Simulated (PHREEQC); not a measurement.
## City or well water

Model water analysis in mg/kgw, 40 °C, pH 6.7, pe 2.9: Na 40; K 0.241; Ca 112; Mg 51.9; Cl 184; S(6) as SO4 47.2; Alkalinity as HCO3 349; Ba 0.803; Mn(2) 0.805; Li 0.757; N(-3) as NH4 0.711.

Cl is adjusted to close the charge balance.
Valence states are taken as typed.

Equilibrium calculation in PHREEQC: ion-association model, phreeqc.dat.

The ionic strength is 0.0162 mol/kgw. The specific conductance is 1560 µS/cm.

| species | molality | activity | log γ |
|---|---|---|---|
| HCO3- | 0.00548 | 0.00483 | -0.054 |
| Cl- | 0.00509 | 0.00446 | -0.058 |
| Ca+2 | 0.00260 | 0.00157 | -0.218 |
| Mg+2 | 0.00197 | 0.00120 | -0.213 |
| CO2 | 0.00191 | 0.00191 | 0.002 |
| Na+ | 0.00173 | 0.00153 | -0.056 |
| SO4-2 | 0.000342 | 0.000205 | -0.221 |
| CaHCO3+ | 0.000130 | 0.000115 | -0.053 |
| Li+ | 0.000109 | 9.64e-5 | -0.053 |

This is a speciation only: nothing precipitates in the calculation. The solution is supersaturated, for example in Barite, Rhodochrosite, so a real one may precipitate; this is no full list. Species that the database lacks are ignored. Away from 25 °C the constants follow the database's enthalpies or fits; those with neither stay at their 25 °C values.
